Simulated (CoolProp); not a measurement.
The fluid at 293.15 K and 0.254 MPa flows at 0.43 m/s in a round tube of 4.6 mm bore and 0.25 µm roughness, fully developed (64/Re and Nu = 3.66 if laminar; Colebrook and Gnielinski if turbulent). The same conditions are run with several fluids, on thermodynamics alone (safety and materials aside).

Model: reference Helmholtz-energy equation of state of each fluid (oxygen: Schmidt 1985; R1234ze(E): Thol 2016; R13: Platzer 1990; R407C: Lemmon 2003; R134a: Tillner-Roth 1994), in CoolProp. The equations of Platzer and Polt are older, rougher fits. Blends and air are pseudo-pure fits.

### Question
Rank oxygen, R1234ze(E), R13, R407C, R134a by Reynolds number, highest first.

### Answer
R1234ze(E) (2070), R134a (1930), R13 (1560), R407C (1540), oxygen (325)

```tsv
fluid	Darcy friction factor	pressure drop (Pa/m)	heat-transfer coefficient (W/(m² K))	mass flow (kg/h)
oxygen	0.197	13.2	20.7	0.0859
R1234ze(E)	0.0309	7.91	10.5	0.327
R13	0.0410	9.19	9.61	0.287
R407C	0.0414	7.83	10.4	0.242
R134a	0.0332	7.53	10.4	0.290
```

Transport values come from each fluid's own correlations; those of R1234ze(E), R13, R134a are estimates that may be off by 10 % or more.
